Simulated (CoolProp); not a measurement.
The fluid at 298.15 K and 0.67 MPa is throttled through a valve to 0.369 MPa with no heat exchange. The same conditions are run with several fluids, on thermodynamics alone (safety and materials aside).

Values from CoolProp's reference Helmholtz-energy equation of state of each fluid (vinyl chloride: Thol 2022; dodecamethylpentasiloxane (MD3M): Thol 2019; R141b: Lemmon 2006; dodecamethylcyclohexasiloxane (D6): Colonna 2008; R1234ze(Z): Akasaka 2019).

```tsv
fluid	temperature change (K)	final phase	final density (kg/m³)
vinyl chloride	?	?	?
dodecamethylpentasiloxane (MD3M)	+0.1	liquid	?
R141b	+0.1	liquid	1230
dodecamethylcyclohexasiloxane (D6)	+0.1	liquid	?
R1234ze(Z)	+0.1	liquid	1230
```

**Question.** What belongs in the gaps?

**Answer.** 
- vinyl chloride, temperature change (K): -2.3
- vinyl chloride, final phase: two-phase, vapour fraction 0.011
- vinyl chloride, final density (kg/m³): 457
- dodecamethylpentasiloxane (MD3M), final density (kg/m³): 870
- dodecamethylcyclohexasiloxane (D6), final density (kg/m³): 969
